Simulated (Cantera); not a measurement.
# Premixed flame

A freely propagating, adiabatic, planar premixed flame of C2H4 : O2 : N2 = 1 : 3.09 : 12.4 (molar parts), equivalence ratio 0.97, unburnt at 525 K and 3750 Torr; mixture-averaged transport, grid criteria slope 0.08 and curve 0.16, no radiation.

Model: GRI-Mech 3.0 (53 species, 325 reactions), integrated in Cantera. GRI-Mech 3.0 was tuned for natural gas; its chemistry of ethylene as a main component is partial and can be far from experiment. Burning velocities carry a grid error of a few per cent, more on coarse grids.

```csv
z (mm),T (K),u (m/s),x C2H4,x O2,x HCO,x CH2,x CH4,x CH2O
-0.184,525,1.34,0.0606,0.187,<1e-8,<1e-8,8.38e-8,3.16e-8
-0.123,526,1.35,0.0606,0.187,<1e-8,<1e-8,1.09e-6,6.46e-7
-0.0921,529,1.36,0.0605,0.187,<1e-8,<1e-8,6.80e-6,5.82e-6
-0.0614,548,1.41,0.0600,0.185,<1e-8,<1e-8,4.27e-5,5.24e-5
-0.0307,797,2.08,0.0516,0.164,1.14e-6,6.26e-8,0.000474,0.000951
-0.0153,1219,3.22,0.0319,0.127,3.58e-5,6.78e-6,0.00120,0.00183
0,1655,4.44,0.00920,0.0827,9.27e-5,4.54e-5,0.00116,0.000848
0.0153,1898,5.11,0.000890,0.0538,4.27e-5,4.47e-5,0.000342,0.000194
0.0307,1995,5.35,3.35e-5,0.0400,6.64e-6,7.17e-6,4.23e-5,2.45e-5
0.0614,2092,5.56,2.93e-8,0.0300,2.98e-7,4.53e-8,3.05e-7,1.62e-7
0.123,2201,5.80,<1e-8,0.0238,1.31e-7,<1e-8,<1e-8,<1e-8
0.246,2304,6.03,<1e-8,0.0194,5.54e-8,<1e-8,<1e-8,<1e-8
0.491,2384,6.21,<1e-8,0.0159,2.21e-8,<1e-8,<1e-8,<1e-8
```
x: mole fraction of selected species; z is measured from the peak of heat release.

```
Property                     Result
------------------------  ---------
laminar burning velocity   134 cm/s
thermal thickness         0.0614 mm
peak x(HCO)                 9.34e-5
peak x(CH2)                 5.85e-5
peak x(CH4)                 0.00138
peak x(CH2O)                0.00184
```
